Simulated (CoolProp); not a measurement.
The fluid at 293.15 K and 6.75 MPa (liquid) is heated at constant pressure to 309.7 K. The same conditions are run with several fluids, on thermodynamics alone (safety and materials aside).

Values from CoolProp's reference Helmholtz-energy equation of state of each fluid (CHF3 (R23): Penoncello 2003; cis-2-butene: Lemmon 2005; octamethyltrisiloxane (MDM): Thol 2017; 1-butene: Lemmon 2005; R113: Marx 1992).

```csv
fluid,heat (kJ/kg),final phase,final density (kg/m³)
CHF3 (R23),?,?,691
cis-2-butene,?,liquid,612
octamethyltrisiloxane (MDM),29.5,liquid,814
1-butene,37.7,liquid,?
R113,15.1,liquid,1550
```

Problem. Fill in the missing entries.

Solution. 
- CHF3 (R23), heat (kJ/kg): 43.3
- CHF3 (R23), final phase: supercritical
- cis-2-butene, heat (kJ/kg): 36.8
- 1-butene, final density (kg/m³): 586
